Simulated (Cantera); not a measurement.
# Stirred combustor or abatement burner

A perfectly stirred reactor is fed with 6.24 % CH₄, 6.24 % CO, 13.0 % O₂, 74.3 % N₂, 0.250 % CO₂, equivalence ratio 1.2, at 1.01 bar; it is adiabatic with a 650 K inlet, and is followed from long to short residence time, starting on the burning branch (τ in s: 0.44, 0.18, 0.073, 0.03, 0.012, 0.005, 0.0021, 0.00084, 0.00034, 0.00014, 5.7e-05).

Cantera simulation using GRI-Mech 3.0 (53 species, 325 reactions); the numbers are that mechanism's predictions, not measurements.

| τ (s) | T (K) | x CH₄ | x CO | x O₂ | x C₂H | x CH₂CO | x H₂O₂ | x NO₂ |
|---|---|---|---|---|---|---|---|---|
| 0.44 | 2072 | 3.32e-6 | 0.0419 | 0.000167 | 8.19e-12 | 5.69e-9 | 6.35e-9 | 5.11e-9 |
| 0.18 | 2066 | 4.81e-6 | 0.0421 | 0.000311 | 1.75e-11 | 8.68e-9 | 1.09e-8 | 6.76e-9 |
| 0.073 | 2056 | 7.18e-6 | 0.0425 | 0.000587 | 3.49e-11 | 1.22e-8 | 1.85e-8 | 8.60e-9 |
| 0.030 | 2041 | 1.12e-5 | 0.0432 | 0.00107 | 6.69e-11 | 1.63e-8 | 3.00e-8 | 1.02e-8 |
| 0.012 | 2017 | 1.86e-5 | 0.0443 | 0.00191 | 1.30e-10 | 2.14e-8 | 4.76e-8 | 1.10e-8 |
| 0.0050 | 1985 | 3.21e-5 | 0.0459 | 0.00313 | 2.50e-10 | 2.86e-8 | 7.20e-8 | 1.04e-8 |
| 0.0021 | 1943 | 5.85e-5 | 0.0479 | 0.00478 | 5.02e-10 | 4.14e-8 | 1.06e-7 | 8.65e-9 |
| 0.00084 | 1887 | 0.000119 | 0.0507 | 0.00706 | 1.14e-9 | 7.39e-8 | 1.58e-7 | 6.34e-9 |
| 0.00034 | 1823 | 0.000271 | 0.0548 | 0.0102 | 2.87e-9 | 1.80e-7 | 2.29e-7 | 4.28e-9 |
| 0.00014 | 1743 | 0.000763 | 0.0631 | 0.0160 | 8.30e-9 | 7.77e-7 | 3.24e-7 | 2.71e-9 |
| 5.7e-5 | 650 | 0.0624 | 0.0624 | 0.130 | <1e-12 | <1e-12 | <1e-12 | <1e-12 |
x: mole fraction; the columns are a selection and need not sum to one.
